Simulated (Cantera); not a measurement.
Standard-state values (1 bar) from the NASA 1993 polynomials, evaluated with Cantera. Values are per mole of reaction as written; species without (g) are pure solids or liquids, kept so even where they would boil at 1 bar. TiO: taken at fixed stoichiometry.

2 Cl(g) + 2 HCl(g) + TiO ⇌ TiCl4(g) + H2O(g), with ΔH° = -520.3 kJ and ΔS° = -195.3 J/K at 300 K.

Problem. How far is the shortcut ΔG° ≈ ΔH°(300 K) − T·ΔS°(300 K) from the full temperature-dependent value at 2098, 2198, 2298, 2398, 2498, 2598, 2698, 2798 K?

Solution. 
| T (K) | shortcut (kJ) | full (kJ) | difference (kJ) | difference in log10 K | condensed phases |
|---|---|---|---|---|---|
| 2098 | -110.6 | -69.2 | -41.4 | 1.03 | TiO(l) |
| 2198 | -91.0 | -43.6 | -47.4 | 1.13 | TiO(l) |
| 2298 | -71.5 | -18.0 | -53.5 | 1.22 | TiO(l) |
| 2398 | -52.0 | 7.8 | -59.7 | 1.30 | TiO(l) |
| 2498 | -32.4 | 33.6 | -66.0 | 1.38 | TiO(l) |
| 2598 | -12.9 | 59.5 | -72.4 | 1.46 | TiO(l) |
| 2698 | 6.6 | 85.5 | -78.9 | 1.53 | TiO(l) |
| 2798 | 26.2 | 111.6 | -85.4 | 1.59 | TiO(l) |
The shortcut ignores heat capacities and the phase changes listed.
